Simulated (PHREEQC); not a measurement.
Part of a PHREEQC output (ion-association model, wateq4f.dat) (species under 1e-09 mol/kgw left out):

```
Initial solution 1.

-----------------------------Solution composition------------------------------

	Elements           Molality       Moles

	C(4)              5.200e-04   5.200e-04
	Mg                2.900e-02   2.900e-02
	Na                5.200e-04   5.200e-04
	S(6)              2.900e-02   2.900e-02

----------------------------Description of solution----------------------------

                                       pH  =   7.854      Charge balance
                                       pe  =   4.000
                        Activity of water  =   0.999
                 Ionic strength (mol/kgw)  =   7.017e-02
                       Mass of water (kg)  =   1.000e+00
                 Total alkalinity (eq/kg)  =   5.200e-04
                       Total CO2 (mol/kg)  =   5.200e-04
                       Temperature (°C)  =  20.00
                  Electrical balance (eq)  =  -1.390e-14
 Percent error, 100*(Cat-|An|)/(Cat+|An|)  =  -0.00
                               Iterations  =   8
                                  Total H  = 1.110129e+02
                                  Total O  = 5.562377e+01

----------------------------Distribution of species----------------------------

                                               Log       Log       Log    mole V
   Species          Molality    Activity  Molality  Activity     Gamma  cm³/mol

   OH-             6.143e-07   4.849e-07    -6.212    -6.314    -0.103     (0)
   H+              1.664e-08   1.399e-08    -7.779    -7.854    -0.075      0.00
   H2O             5.551e+01   9.992e-01     1.744    -0.000     0.000     18.05
C(4)          5.200e-04
   HCO3-           4.560e-04   3.696e-04    -3.341    -3.432    -0.091     (0)
   MgHCO3+         4.156e-05   3.305e-05    -4.381    -4.481    -0.099     (0)
   CO2             1.227e-05   1.247e-05    -4.911    -4.904     0.007     (0)
   MgCO3           7.540e-06   7.663e-06    -5.123    -5.116     0.007     (0)
   CO3-2           2.577e-06   1.113e-06    -5.589    -5.954    -0.365     (0)
   NaHCO3          8.268e-08   8.402e-08    -7.083    -7.076     0.007     (0)
   NaCO3-          7.995e-09   6.480e-09    -8.097    -8.188    -0.091     (0)
Mg            2.900e-02
   Mg+2            1.740e-02   7.794e-03    -1.760    -2.108    -0.349     (0)
   MgSO4           1.155e-02   1.174e-02    -1.937    -1.930     0.007     (0)
   MgHCO3+         4.156e-05   3.305e-05    -4.381    -4.481    -0.099     (0)
   MgCO3           7.540e-06   7.663e-06    -5.123    -5.116     0.007     (0)
   MgOH+           1.555e-06   1.277e-06    -5.808    -5.894    -0.086     (0)
Na            5.200e-04
   Na+             5.022e-04   4.043e-04    -3.299    -3.393    -0.094     (0)
   NaSO4-          1.773e-05   1.437e-05    -4.751    -4.843    -0.091     (0)
   NaHCO3          8.268e-08   8.402e-08    -7.083    -7.076     0.007     (0)
   NaCO3-          7.995e-09   6.480e-09    -8.097    -8.188    -0.091     (0)
S(6)          2.900e-02
   SO4-2           1.743e-02   7.325e-03    -1.759    -2.135    -0.376     (0)
   MgSO4           1.155e-02   1.174e-02    -1.937    -1.930     0.007     (0)
   NaSO4-          1.773e-05   1.437e-05    -4.751    -4.843    -0.091     (0)
   HSO4-           1.118e-08   8.954e-09    -7.952    -8.048    -0.096     (0)

------------------------------Saturation indices-------------------------------

  Phase               SI** log IAP   log K(293 K,   1 atm)

  Brucite          -3.58     13.60   17.18  Mg(OH)2
  CO2(g)           -3.50     -4.90   -1.41  CO2
  Epsomite         -2.07     -4.25   -2.18  MgSO4:7H2O
  H2(g)           -23.71    -26.84   -3.13  H2
  H2O(g)           -1.64     -0.00    1.64  H2O
  Magnesite        -0.11     -8.06   -7.95  MgCO3
  Mirabilite       -7.57     -8.93   -1.35  Na2SO4:10H2O
  Nahcolite        -6.23     -6.83   -0.59  NaHCO3
  Natron          -11.24    -12.74   -1.51  Na2CO3:10H2O
  O2(g)           -37.49    -40.35   -2.85  O2
  Thenardite       -8.75     -8.92   -0.17  Na2SO4
  Thermonatrite   -12.90    -12.74    0.16  Na2CO3:H2O
  Trona           -19.00    -19.57   -0.57  NaHCO3:Na2CO3:2H2O

**For a gas, SI = log10(fugacity). Fugacity = pressure * phi / 1 atm.
  For ideal gases, phi = 1.
```

Q: What share of the Mg does its main species hold, and what mean charge does dissolved Mg carry?

A: Mg+2 holds 60 % of the Mg; over all its species the charge per Mg is 1.20.

Precipitation was switched off in this run. Complexes and solids missing from the database can't appear. Rows of some solids may be left out of the saturation table. The pe isn't typed and stays at its default of 4, so the indices of metals, sulfur and redox gases mean little.
